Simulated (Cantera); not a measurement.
**Reactions in the system H-Nb-O**

Cantera with NASA thermochemical tables; ideal gases at 1 bar, condensed phases pure. Values are per mole of reaction as written; species without (g) are pure solids or liquids, kept so even where they would boil at 1 bar. NbO: taken at fixed stoichiometry.

NbO + H2O2(g) ⇌ H2O(g) + NbO2

```
T (K)  ΔH° (kJ)  ΔS° (J/K)  ΔG° (kJ)  log10 K  condensed phases
-----  --------  ---------  --------  -------  ----------------
300      -480.8      -37.2    -469.6    81.77   NbO(s), NbO2(s)
2325     -456.3      -14.0    -423.8     9.52   NbO(l), NbO2(l)
2350     -456.0      -13.9    -423.5     9.41   NbO(l), NbO2(l)
2375     -455.8      -13.8    -423.1     9.31   NbO(l), NbO2(l)
2400     -455.6      -13.7    -422.8     9.20   NbO(l), NbO2(l)
2425     -455.4      -13.6    -422.4     9.10   NbO(l), NbO2(l)
2450     -455.1      -13.5    -422.1     9.00   NbO(l), NbO2(l)
2475     -454.9      -13.4    -421.8     8.90   NbO(l), NbO2(l)
```
